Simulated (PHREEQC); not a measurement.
PHREEQC input (ion-association model, wateq4f.dat):

```
SOLUTION_SPECIES
  PO4-3 + 3H+ = H3PO4  # constants of phreeqc.dat
    -log_k 21.721
    -delta_h -10.1 kJ
SOLUTION 1
  temp 15
  units mol/kgw
  pH 7 charge
  P 0.014
  K 0.014
  B 0.00108
  Na 0.00054
END
```

Output (species under 1e-12 mol/kgw left out):

```
Initial solution 1.

-----------------------------Solution composition------------------------------

	Elements           Molality       Moles

	B                 1.080e-03   1.080e-03
	K                 1.400e-02   1.400e-02
	Na                5.400e-04   5.400e-04
	P                 1.400e-02   1.400e-02

----------------------------Description of solution----------------------------

                                       pH  =   5.678      Charge balance
                                       pe  =   4.000
                        Activity of water  =   0.999
                 Ionic strength (mol/kgw)  =   1.507e-02
                       Mass of water (kg)  =   1.000e+00
                 Total alkalinity (eq/kg)  =   5.400e-04
                       Temperature (°C)  =  15.00
                  Electrical balance (eq)  =  -1.275e-12
 Percent error, 100*(Cat-|An|)/(Cat+|An|)  =  -0.00
                               Iterations  =   8
                                  Total H  = 1.110431e+02
                                  Total O  = 5.556546e+01

----------------------------Distribution of species----------------------------

                                               Log       Log       Log    mole V
   Species          Molality    Activity  Molality  Activity     Gamma  cm³/mol

   H+              2.330e-06   2.099e-06    -5.633    -5.678    -0.045      0.00
   OH-             2.430e-09   2.146e-09    -8.614    -8.668    -0.054     (0)
   H2O             5.551e+01   9.995e-01     1.744    -0.000     0.000     18.03
B             1.080e-03
   H3BO3           1.080e-03   1.083e-03    -2.967    -2.965     0.002     (0)
   H2BO3-          2.797e-07   2.459e-07    -6.553    -6.609    -0.056     (0)
K             1.400e-02
   K+              1.399e-02   1.236e-02    -1.854    -1.908    -0.054     (0)
   KHPO4-          9.049e-06   8.053e-06    -5.043    -5.094    -0.051     (0)
Na            5.400e-04
   Na+             5.396e-04   4.788e-04    -3.268    -3.320    -0.052     (0)
   NaHPO4-         3.505e-07   3.120e-07    -6.455    -6.506    -0.051     (0)
P             1.400e-02
   H2PO4-          1.345e-02   1.197e-02    -1.871    -1.922    -0.051     (0)
   HPO4-2          5.359e-04   3.341e-04    -3.271    -3.476    -0.205     (0)
   KHPO4-          9.049e-06   8.053e-06    -5.043    -5.094    -0.051     (0)
   H3PO4           3.259e-06   3.271e-06    -5.487    -5.485     0.002     (0)
   NaHPO4-         3.505e-07   3.120e-07    -6.455    -6.506    -0.051     (0)
   PO4-3           1.689e-10   5.835e-11    -9.772   -10.234    -0.462     (0)

------------------------------Saturation indices-------------------------------

  Phase               SI** log IAP   log K(288 K,   1 atm)

  H2(g)           -19.36    -22.46   -3.11  H2
  H2O(g)           -1.78     -0.00    1.78  H2O
  O2(g)           -47.99    -50.80   -2.81  O2

**For a gas, SI = log10(fugacity). Fugacity = pressure * phi / 1 atm.
  For ideal gases, phi = 1.
```

This is a speciation only: nothing precipitates in the calculation. H3PO4, which wateq4f.dat lacks, is added to it with the constant of phreeqc.dat. Rows of some solids may be left out of the saturation table. The pe isn't typed and stays at its default of 4, so the indices of metals, sulfur and redox gases mean little. Solids whose constants lack an enthalpy keep their 25 °C log K in the table.
